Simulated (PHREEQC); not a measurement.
Part of a PHREEQC output (ion-association model, phreeqc.dat) (species under 1e-09 mol/kgw left out):

```
Initial solution 1.

-----------------------------Solution composition------------------------------

	Elements           Molality       Moles

	F                 1.300e-04   1.300e-04
	K                 3.600e-03   3.600e-03
	P                 1.800e-03   1.800e-03

----------------------------Description of solution----------------------------

                                       pH  =   8.222      Charge balance
                                       pe  =   4.000
    Specific Conductance (µS/cm,  20°C)  = 370
                        Density (g/cm³)  =   0.99847
                               Volume (L)  =   1.00185
                        Activity of water  =   1.000
                 Ionic strength (mol/kgw)  =   5.252e-03
                       Mass of water (kg)  =   1.000e+00
                 Total alkalinity (eq/kg)  =   1.670e-03
                       Temperature (°C)  =  20.00
                  Electrical balance (eq)  =  -8.211e-19
 Percent error, 100*(Cat-|An|)/(Cat+|An|)  =  -0.00
                               Iterations  =   9
                                  Total H  = 1.110144e+02
                                  Total O  = 5.551342e+01

----------------------------Distribution of species----------------------------

                                               Log       Log       Log    mole V
   Species          Molality    Activity  Molality  Activity     Gamma  cm³/mol

   OH-             1.235e-06   1.142e-06    -5.908    -5.942    -0.034     -4.29
   H+              6.425e-09   5.994e-09    -8.192    -8.222    -0.030      0.00
   H2O             5.551e+01   9.999e-01     1.744    -0.000     0.000     18.05
F             1.300e-04
   F-              1.300e-04   1.203e-04    -3.886    -3.920    -0.034     -1.35
K             3.600e-03
   K+              3.591e-03   3.323e-03    -2.445    -2.478    -0.034      8.87
   KHPO4-          8.571e-06   7.953e-06    -5.067    -5.099    -0.032     38.53
P             1.800e-03
   HPO4-2          1.660e-03   1.228e-03    -2.780    -2.911    -0.131      7.00
   H2PO4-          1.314e-04   1.219e-04    -3.881    -3.914    -0.032     33.36
   KHPO4-          8.571e-06   7.953e-06    -5.067    -5.099    -0.032     38.53
   PO4-3           1.669e-07   8.341e-08    -6.778    -7.079    -0.301    -22.48

------------------------------Saturation indices-------------------------------

  Phase               SI** log IAP   log K(293 K,   1 atm)

  H2(g)           -24.48    -27.57   -3.09  H2
  H2O(g)           -1.63     -0.00    1.63  H2O
  O2(g)           -36.02    -38.88   -2.85  O2

**For a gas, SI = log10(fugacity). Fugacity = pressure * phi / 1 atm.
  For ideal gases, phi = 1.
```

Question: What share of the P does its main species hold, and what mean charge does dissolved P carry?

Answer: HPO4-2 holds 92 % of the P; over all its species the charge per P is -1.92.

This is a speciation only: nothing precipitates in the calculation. Species that the database lacks are ignored. Rows of some solids may be left out of the saturation table. The pe isn't typed and stays at its default of 4, so the indices of metals, sulfur and redox gases mean little.
